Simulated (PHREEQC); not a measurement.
PHREEQC input (ion-association model, wateq4f.dat):

```
SOLUTION_SPECIES
  PO4-3 + 3H+ = H3PO4  # constants of phreeqc.dat
    -log_k 21.721
    -delta_h -10.1 kJ
SOLUTION 1
  temp 25
  units mol/kgw
  pH 7 charge
  F 0.500043
  Na 4.3e-05
  Si 0.04
  N(-3) 0.08
  P 0.034
END
```

Output (species under 1e-08 mol/kgw left out):

```
Initial solution 1.

-----------------------------Solution composition------------------------------

	Elements           Molality       Moles

	F                 5.000e-01   5.000e-01
	N(-3)             8.000e-02   8.000e-02
	Na                4.300e-05   4.300e-05
	P                 3.400e-02   3.400e-02
	Si                4.000e-02   4.000e-02

----------------------------Description of solution----------------------------

                                       pH  =   1.739      Charge balance
                                       pe  =   4.000
                        Activity of water  =   0.994
                 Ionic strength (mol/kgw)  =   1.425e-01
                       Mass of water (kg)  =   1.000e+00
                 Total alkalinity (eq/kg)  =  -4.540e-01
                       Temperature (°C)  =  25.00
                  Electrical balance (eq)  =  -2.140e-13
 Percent error, 100*(Cat-|An|)/(Cat+|An|)  =  -0.00
                               Iterations  =  14
                                  Total H  = 1.116944e+02
                                  Total O  = 5.564222e+01

----------------------------Distribution of species----------------------------

                                               Log       Log       Log    mole V
   Species          Molality    Activity  Molality  Activity     Gamma  cm³/mol

   H+              2.249e-02   1.824e-02    -1.648    -1.739    -0.091      0.00
   H2O             5.551e+01   9.935e-01     1.744    -0.003     0.000     18.07
F             5.000e-01
   HF              1.397e-01   1.444e-01    -0.855    -0.840     0.014     (0)
   H2F2            5.258e-02   5.433e-02    -1.279    -1.265     0.014     (0)
   SiF6-2          4.000e-02   1.339e-02    -1.398    -1.873    -0.475     (0)
   F-              7.191e-03   5.278e-03    -2.143    -2.278    -0.134     (0)
   HF2-            3.984e-03   2.924e-03    -2.400    -2.534    -0.134     (0)
   NaF             9.610e-08   9.930e-08    -7.017    -7.003     0.014     (0)
N(-3)         8.000e-02
   NH4+            8.000e-02   6.097e-02    -1.097    -1.215    -0.118     (0)
Na            4.300e-05
   Na+             4.290e-05   3.269e-05    -4.368    -4.486    -0.118     (0)
   NaF             9.610e-08   9.930e-08    -7.017    -7.003     0.014     (0)
P             3.400e-02
   H3PO4           2.264e-02   2.339e-02    -1.645    -1.631     0.014     (0)
   H2PO4-          1.136e-02   8.711e-03    -1.945    -2.060    -0.115     (0)
   HPO4-2          8.860e-08   2.965e-08    -7.053    -7.528    -0.475     (0)
Si            4.000e-02
   SiF6-2          4.000e-02   1.339e-02    -1.398    -1.873    -0.475     (0)

------------------------------Saturation indices-------------------------------

  Phase               SI** log IAP   log K(298 K,   1 atm)

  Chalcedony       -7.89    -11.44   -3.55  SiO2
  Cristobalite     -7.85    -11.44   -3.59  SiO2
  H2(g)           -11.48    -14.63   -3.15  H2
  H2O(g)           -1.51     -0.00    1.51  H2O
  NH3(g)          -10.49     -8.72    1.77  NH3
  O2(g)           -60.24    -63.13   -2.89  O2
  Quartz           -7.46    -11.44   -3.98  SiO2
  Silicagel        -8.42    -11.44   -3.02  SiO2
  SiO2(a)          -8.73    -11.44   -2.71  SiO2

**For a gas, SI = log10(fugacity). Fugacity = pressure * phi / 1 atm.
  For ideal gases, phi = 1.
```

Precipitation was switched off in this run. Species that the database lacks are ignored. wateq4f.dat counts part of the HF as a dimer, H2F2, which phreeqc.dat doesn't know; its constant is uncertain. H3PO4, which wateq4f.dat lacks, is added to it with the constant of phreeqc.dat. SiF6-2 is the database's only silicon fluoride. Rows of some solids may be left out of the saturation table. The pe isn't typed and stays at its default of 4, so the indices of metals, sulfur and redox gases mean little.
